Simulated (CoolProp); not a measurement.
A single-stage vapour-compression cycle with the fluid: evaporating at 317.15 K (dew point), condensing at 346.15 K (bubble point), superheat 10 K, subcooling 2 K, compressor efficiency 0.7, no pressure losses. The same conditions are run with several fluids, on thermodynamics alone (safety and materials aside).

The numbers come from the reference Helmholtz-energy equation of state of each fluid (dimethyl ether: Wu 2011; the fluoroketone C6F12O (FK-5-1-12): McLinden 2015; propyne: Polt 1992; n-heptane: Span 2003; CF3OCH3 (HFE-143m): Akasaka 2012; vinyl chloride: Thol 2022) in CoolProp. The equations of Platzer and Polt are older, rougher fits.

```tsv
fluid	cooling COP	pressure ratio	discharge temperature (K)	refrigerating effect (kJ/kg)	volumetric capacity (kJ/m³)
dimethyl ether	6.50	1.96	367.5	317	6190
the fluoroketone C6F12O (FK-5-1-12)	[?]	2.56	346.1	67.8	703
propyne	6.57	1.98	371.2	383	[?]
n-heptane	7.01	3.07	[?]	307	168
CF3OCH3 (HFE-143m)	6.09	1.98	360.5	128	[?]
vinyl chloride	[?]	[?]	376.3	270	4630
```

**Question.** Fill in the missing entries.

**Answer.** 
- the fluoroketone C6F12O (FK-5-1-12), cooling COP: 6.34
- propyne, volumetric capacity (kJ/m³): 6380
- n-heptane, discharge temperature (K): 352.1
- CF3OCH3 (HFE-143m), volumetric capacity (kJ/m³): 5590
- vinyl chloride, cooling COP: 6.77
- vinyl chloride, pressure ratio: 1.99

The compression ends wet for: the fluoroketone C6F12O (FK-5-1-12).
